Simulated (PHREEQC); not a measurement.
Part of a PHREEQC output (Pitzer model, pitzer.dat) (species under 1e-09 mol/kgw left out):

```
Initial solution 1.

-----------------------------Solution composition------------------------------

	Elements           Molality       Moles

	C(4)              1.900e-02   1.900e-02
	Na                1.900e-02   1.900e-02
	S(6)              4.140e-01   4.140e-01

----------------------------Description of solution----------------------------

                                       pH  =   0.407      Charge balance
                                       pe  =   4.000
    Specific Conductance (µS/cm,  25°C)  = 138552
                        Density (g/cm³)  =   1.02756
                               Volume (L)  =   1.01392
                        Activity of water  =   0.985
                 Ionic strength (mol/kgw)  =   6.109e-01
                       Mass of water (kg)  =   1.000e+00
                 Total alkalinity (eq/kg)  =  -8.090e-01
                       Total CO2 (mol/kg)  =   1.900e-02
                       Temperature (°C)  =  25.00
                           Pressure (atm)  = 100.00
                  Electrical balance (eq)  =   7.077e-11
 Percent error, 100*(Cat-|An|)/(Cat+|An|)  =   0.00
                               Iterations  =  21
                         Gamma iterations  =   5
                      Osmotic coefficient  =   0.90518
                         Density of water  =   1.00148
                                  Total H  = 1.118214e+02
                                  Total O  = 5.720022e+01

----------------------------Distribution of species----------------------------

                                                    MacInnes  MacInnes
                                MacInnes       Log       Log       Log    mole V
   Species          Molality    Activity  Molality  Activity     Gamma  cm³/mol

   H+              4.935e-01   3.914e-01    -0.307    -0.407    -0.101      0.00
   H2O             5.551e+01   9.847e-01     1.744    -0.007     0.000     17.99
C(4)          1.900e-02
   CO2             1.900e-02   1.930e-02    -1.721    -1.714     0.007     34.39
   HCO3-           5.144e-08   2.455e-08    -7.289    -7.610    -0.321     26.54
Na            1.900e-02
   Na+             1.900e-02   1.455e-02    -1.721    -1.837    -0.116     -0.24
S(6)          4.140e-01
   HSO4-           3.155e-01   2.270e-01    -0.501    -0.644    -0.143     40.70
   SO4-2           9.847e-02   6.638e-03    -1.007    -2.178    -1.171     19.35

------------------------------Saturation indices-------------------------------

  Phase               SI** log IAP   log K(298 K, 100 atm)

  Burkeite        -32.30    -32.87   -0.57  Na6CO3(SO4)2
  CO2(g)           -0.19     -1.71   -1.53  CO2
  H2O(g)           -1.48     -0.01    1.47  H2O
  Mirabilite       -4.71     -5.92   -1.21  Na2SO4:10H2O
  Nahcolite        -9.06    -19.74  -10.67  NaHCO3
  Natron          -20.10    -21.24   -1.14  Na2CO3:10H2O
  Thenardite       -5.61     -5.85   -0.24  Na2SO4
  Trona           -29.66    -40.92  -11.26  Na3H(CO3)2:2H2O

**For a gas, SI = log10(fugacity). Fugacity = pressure * phi / 1 atm.
  For ideal gases, phi = 1.
```

Problem. What share of the S does its main species hold, and what mean charge does dissolved S carry?

Solution. HSO4- holds 76 % of the S; over all its species the charge per S is -1.24.

Precipitation was switched off in this run. Under pressure, the constants of complexes without a molar volume in the database are unreliable. Rows of some solids may be left out of the saturation table. The pe isn't typed and stays at its default of 4, so the indices of metals, sulfur and redox gases mean little. Solids without a molar volume get a wrong pressure term in the table.
